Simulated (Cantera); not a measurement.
Standard-state values (1 bar) from the NASA 1993 polynomials, evaluated with Cantera. Values are per mole of reaction as written; species without (g) are pure solids or liquids, kept so even where they would boil at 1 bar.

### Question
Between 575 and 1075 K, where is each reaction favourable under standard conditions?
- HCl(g) + TiCl2 → H(g) + TiCl3(g)

### Answer
- HCl(g) + TiCl2 → H(g) + TiCl3(g): ΔG° is 196 kJ at 575 K and 120 kJ at 1075 K; it stays positive (K < 1). ΔH° is 282 kJ and ΔS° 150 J/K at 1075 K.
